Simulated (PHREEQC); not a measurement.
Part of a PHREEQC output (ion-association model, wateq4f.dat) (species under 1e-09 mol/kgw left out):

```
Initial solution 1.

-----------------------------Solution composition------------------------------

	Elements           Molality       Moles

	Cl                2.900e-02   2.900e-02
	Ni                1.700e-01   1.700e-01
	S(6)              1.701e-01   1.701e-01
	Zn                1.400e-04   1.400e-04

----------------------------Description of solution----------------------------

                                       pH  =   2.058      Charge balance
                                       pe  =   4.000
                        Activity of water  =   0.995
                 Ionic strength (mol/kgw)  =   3.604e-01
                       Mass of water (kg)  =   1.000e+00
                 Total alkalinity (eq/kg)  =  -2.900e-02
                       Temperature (°C)  =  15.00
                  Electrical balance (eq)  =   7.484e-11
 Percent error, 100*(Cat-|An|)/(Cat+|An|)  =   0.00
                               Iterations  =  10
                                  Total H  = 1.110414e+02
                                  Total O  = 5.618678e+01

----------------------------Distribution of species----------------------------

                                               Log       Log       Log    mole V
   Species          Molality    Activity  Molality  Activity     Gamma  cm³/mol

   H+              1.125e-02   8.757e-03    -1.949    -2.058    -0.109      0.00
   H2O             5.551e+01   9.949e-01     1.744    -0.002     0.000     18.03
Cl            2.900e-02
   Cl-             2.720e-02   1.826e-02    -1.565    -1.739    -0.173     (0)
   NiCl+           1.651e-03   1.213e-03    -2.782    -2.916    -0.134     (0)
   NiCl2           7.399e-05   8.039e-05    -4.131    -4.095     0.036     (0)
   ZnCl+           6.965e-07   4.723e-07    -6.157    -6.326    -0.169     (0)
   ZnCl2           7.972e-09   8.662e-09    -8.098    -8.062     0.036     (0)
Ni            1.700e-01
   Ni+2            9.081e-02   2.644e-02    -1.042    -1.578    -0.536     (0)
   NiSO4           7.716e-02   8.384e-02    -1.113    -1.077     0.036     (0)
   NiCl+           1.651e-03   1.213e-03    -2.782    -2.916    -0.134     (0)
   Ni(SO4)2-2      3.004e-04   8.747e-05    -3.522    -4.058    -0.536     (0)
   NiCl2           7.399e-05   8.039e-05    -4.131    -4.095     0.036     (0)
S(6)          1.701e-01
   NiSO4           7.716e-02   8.384e-02    -1.113    -1.077     0.036     (0)
   SO4-2           7.451e-02   1.777e-02    -1.128    -1.750    -0.622     (0)
   HSO4-           1.775e-02   1.228e-02    -1.751    -1.911    -0.160     (0)
   Ni(SO4)2-2      3.004e-04   8.747e-05    -3.522    -4.058    -0.536     (0)
   ZnSO4           5.371e-05   5.836e-05    -4.270    -4.234     0.036     (0)
   Zn(SO4)2-2      3.136e-05   9.131e-06    -4.504    -5.039    -0.536     (0)
Zn            1.400e-04
   Zn+2            5.422e-05   1.517e-05    -4.266    -4.819    -0.553     (0)
   ZnSO4           5.371e-05   5.836e-05    -4.270    -4.234     0.036     (0)
   Zn(SO4)2-2      3.136e-05   9.131e-06    -4.504    -5.039    -0.536     (0)
   ZnCl+           6.965e-07   4.723e-07    -6.157    -6.326    -0.169     (0)
   ZnCl2           7.972e-09   8.662e-09    -8.098    -8.062     0.036     (0)

------------------------------Saturation indices-------------------------------

  Phase               SI** log IAP   log K(288 K,   1 atm)

  Bianchite        -4.82     -6.58   -1.76  ZnSO4:6H2O
  Bunsenite       -10.52      2.54   13.06  NiO
  Goslarite        -4.54     -6.58   -2.04  ZnSO4:7H2O
  H2(g)           -12.12    -15.22   -3.11  H2
  H2O(g)           -1.78     -0.00    1.78  H2O
  Morenosite       -0.91     -3.34   -2.43  NiSO4:7H2O
  Ni(OH)2          -7.49      2.53   10.03  Ni(OH)2
  Ni4(OH)6SO4     -27.73      4.27   32.00  Ni4(OH)6SO4
  O2(g)           -62.47    -65.28   -2.81  O2
  Retgersite       -1.27     -3.34   -2.07  NiSO4:6H2O
  Zincite(c)      -12.40     -0.71   11.70  ZnO
  Zincosite       -10.07     -6.57    3.50  ZnSO4
  Zn(OH)2-a       -13.16     -0.71   12.45  Zn(OH)2
  Zn(OH)2-b       -12.46     -0.71   11.75  Zn(OH)2
  Zn(OH)2-c       -12.91     -0.71   12.20  Zn(OH)2
  Zn(OH)2-e       -12.21     -0.71   11.50  Zn(OH)2
  Zn(OH)2-g       -12.42     -0.71   11.71  Zn(OH)2
  Zn2(OH)2SO4     -14.78     -7.28    7.50  Zn2(OH)2SO4
  Zn2(OH)3Cl      -20.41     -5.21   15.20  Zn2(OH)3Cl
  Zn3O(SO4)2      -34.44    -13.84   20.60  ZnO:2ZnSO4
  Zn4(OH)6SO4     -37.09     -8.69   28.40  Zn4(OH)6SO4
  Zn5(OH)8Cl2     -49.63    -11.13   38.50  Zn5(OH)8Cl2
  ZnCl2           -15.77     -8.30    7.47  ZnCl2
  ZnMetal         -39.51    -12.82   26.69  Zn
  ZnO(a)          -12.02     -0.71   11.31  ZnO
  ZnSO4:H2O        -6.27     -6.57   -0.30  ZnSO4:H2O

**For a gas, SI = log10(fugacity). Fugacity = pressure * phi / 1 atm.
  For ideal gases, phi = 1.
```

### Question
What share of the Zn does its main species hold, and what mean charge does dissolved Zn carry?

### Answer
Zn+2 holds 39 % of the Zn; over all its species the charge per Zn is 0.33.

No solid was allowed to form. Complexes and solids missing from the database can't appear. Rows of some solids may be left out of the saturation table. The pe isn't typed and stays at its default of 4, so the indices of metals, sulfur and redox gases mean little. Solids whose constants lack an enthalpy keep their 25 °C log K in the table.
